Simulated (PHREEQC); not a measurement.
PHREEQC input (ion-association model, phreeqc.dat):

```
SOLUTION 1
  temp 25
  units mmol/kgw
  pH 7 charge
  N(5) 26
  Cu(2) 13
  Cl 18.6
  Fe(3) 6.2
END
```

Output (species under 1e-12 mol/kgw left out):

```
Initial solution 1.

-----------------------------Solution composition------------------------------

	Elements           Molality       Moles

	Cl                1.860e-02   1.860e-02
	Cu(2)             1.300e-02   1.300e-02
	Fe(3)             6.200e-03   6.200e-03
	N(5)              2.600e-02   2.600e-02

----------------------------Description of solution----------------------------

                                       pH  =   2.486      Charge balance
                                       pe  =   4.000
    Specific Conductance (µS/cm,  25°C)  = 4926
                        Density (g/cm³)  =   0.99978
                               Volume (L)  =   1.00373
                        Activity of water  =   0.999
                 Ionic strength (mol/kgw)  =   7.003e-02
                       Mass of water (kg)  =   1.000e+00
                 Total alkalinity (eq/kg)  =  -1.240e-02
                       Temperature (°C)  =  25.00
                  Electrical balance (eq)  =   2.687e-14
 Percent error, 100*(Cat-|An|)/(Cat+|An|)  =   0.00
                               Iterations  =  11
                                  Total H  = 1.110202e+02
                                  Total O  = 5.558810e+01

----------------------------Distribution of species----------------------------

                                               Log       Log       Log    mole V
   Species          Molality    Activity  Molality  Activity     Gamma  cm³/mol

   H+              3.888e-03   3.266e-03    -2.410    -2.486    -0.076      0.00
   OH-             3.929e-12   3.096e-12   -11.406   -11.509    -0.103     -3.81
   H2O             5.551e+01   9.989e-01     1.744    -0.000     0.000     18.07
Cl            1.860e-02
   Cl-             1.786e-02   1.414e-02    -1.748    -1.849    -0.101     18.29
   FeCl+2          4.347e-04   1.828e-04    -3.362    -3.738    -0.376     (0)
   CuCl+           2.696e-04   2.141e-04    -3.569    -3.669    -0.100      0.88
   FeCl2+          1.434e-05   1.155e-05    -4.843    -4.938    -0.094     (0)
   CuCl2           1.600e-06   1.626e-06    -5.796    -5.789     0.007     31.02
   FeCl3           1.607e-08   1.633e-08    -7.794    -7.787     0.007     (0)
   CuCl3-          1.028e-10   8.160e-11    -9.988   -10.088    -0.100     (0)
Cu(2)         1.300e-02
   Cu+2            1.273e-02   5.623e-03    -1.895    -2.250    -0.355    -26.04
   CuCl+           2.696e-04   2.141e-04    -3.569    -3.669    -0.100      0.88
   CuCl2           1.600e-06   1.626e-06    -5.796    -5.789     0.007     31.02
   CuOH+           2.166e-08   1.720e-08    -7.664    -7.765    -0.100     (0)
   Cu2(OH)2+2      3.134e-10   1.294e-10    -9.504    -9.888    -0.384     (0)
   CuCl3-          1.028e-10   8.160e-11    -9.988   -10.088    -0.100     (0)
   Cu(OH)2         1.081e-11   1.099e-11   -10.966   -10.959     0.007     (0)
Fe(3)         6.200e-03
   Fe+3            2.055e-03   4.279e-04    -2.687    -3.369    -0.682     (0)
   FeOH+2          2.010e-03   8.450e-04    -2.697    -3.073    -0.376     (0)
   Fe2(OH)2+4      6.605e-04   1.922e-05    -3.180    -4.716    -1.536     (0)
   FeCl+2          4.347e-04   1.828e-04    -3.362    -3.738    -0.376     (0)
   Fe(OH)2+        1.057e-04   8.558e-05    -3.976    -4.068    -0.092     (0)
   Fe3(OH)4+5      8.637e-05   3.436e-07    -4.064    -6.464    -2.400     (0)
   FeCl2+          1.434e-05   1.155e-05    -4.843    -4.938    -0.094     (0)
   FeCl3           1.607e-08   1.633e-08    -7.794    -7.787     0.007     (0)
   Fe(OH)3         3.318e-09   3.372e-09    -8.479    -8.472     0.007     (0)
N(5)          2.600e-02
   NO3-            2.600e-02   2.032e-02    -1.585    -1.692    -0.107     29.72

------------------------------Saturation indices-------------------------------

  Phase               SI** log IAP   log K(298 K,   1 atm)

  Fe(OH)3(a)       -0.80      4.09    4.89  Fe(OH)3
  Goethite          5.09      4.09   -1.00  FeOOH
  H2(g)           -13.02    -16.12   -3.10  H2
  H2O(g)           -1.50     -0.00    1.50  H2O
  Hematite         12.19      8.18   -4.01  Fe2O3
  O2(g)           -57.24    -60.14   -2.89  O2

**For a gas, SI = log10(fugacity). Fugacity = pressure * phi / 1 atm.
  For ideal gases, phi = 1.
```

No solid was allowed to form. Saturation is exceeded, for instance for Hematite (slow to form), Goethite (slow to form); the values hold only as long as no solid forms. Rows of some solids may be left out of the saturation table. The pe isn't typed and stays at its default of 4, so the indices of metals, sulfur and redox gases mean little. The printed conductance leaves out ions that have no diffusion coefficient in the database.
